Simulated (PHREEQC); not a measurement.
# Brackish or sea water: an equilibrium model

A made-up water analysis in mmol/kgw, 25 °C, pH 7.03:

```json
[
 {"constituent": "Na", "mmol/kgw": "135"},
 {"constituent": "K", "mmol/kgw": "10.9"},
 {"constituent": "Ca", "mmol/kgw": "16.4"},
 {"constituent": "Mg", "mmol/kgw": "6.28"},
 {"constituent": "Cl", "mmol/kgw": "171"},
 {"constituent": "S(6)", "mmol/kgw": "5.83"},
 {"constituent": "Alkalinity (meq/kgw)", "mmol/kgw": "0.151"},
 {"constituent": "Si", "mmol/kgw": "0.0472"}
]
```

Cl is adjusted to close the charge balance.
Valence states are taken as typed.

Model: Pitzer model, pitzer.dat, run in PHREEQC.

**Question.** Give the saturation index SI = log(IAP/K) of Nahcolite (NaHCO3), Glauberite (Na2Ca(SO4)2), Mirabilite (Na2SO4:10H2O), Thenardite (Na2SO4), Halite (NaCl), before anything precipitates. Which could form?

**Answer.** Nahcolite -4.52; Glauberite -4.93; Mirabilite -3.76; Thenardite -4.67; Halite -3.47. All of them are undersaturated. (pH 7.03.)
